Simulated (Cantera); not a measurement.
A perfectly stirred reactor is fed with 2.05 % C2H6, 0.293 % O2, 97.7 % N2, equivalence ratio 25, at 73000 Pa; it is held at 1350 K, and followed from long to short residence time.

Detailed kinetics in Cantera: GRI-Mech 3.0 (53 species, 325 reactions). GRI-Mech 3.0 stops at C3 and has no aromatics, soot or wall deposition, so with more carbon than oxygen in the feed, carbon stays in small species such as C2H2 where larger ones or solid carbon would form.

Problem. Predict: x(C2H6) at τ = 1.00 s; x(O2) at τ = 1.00 s; x(C2H2) at τ = 1.00 s; x(CH4) at τ = 1.00 s; x(CH2O) at τ = 1.00 s; x(C2H6) at τ = 25.0 ms; x(O2) at τ = 25.0 ms; x(C2H2) at τ = 25.0 ms; x(CH4) at τ = 25.0 ms; x(CH2O) at τ = 25.0 ms.

Solution. 
| Property | Value |
|---|---|
| x(C2H6) at τ = 1.00 s | 0.000109 |
| x(O2) at τ = 1.00 s | 0.000128 |
| x(C2H2) at τ = 1.00 s | 0.0145 |
| x(CH4) at τ = 1.00 s | 0.00449 |
| x(CH2O) at τ = 1.00 s | 9.00e-7 |
| x(C2H6) at τ = 25.0 ms | 0.00142 |
| x(O2) at τ = 25.0 ms | 0.000717 |
| x(C2H2) at τ = 25.0 ms | 0.00917 |
| x(CH4) at τ = 25.0 ms | 0.00423 |
| x(CH2O) at τ = 25.0 ms | 1.36e-5 |
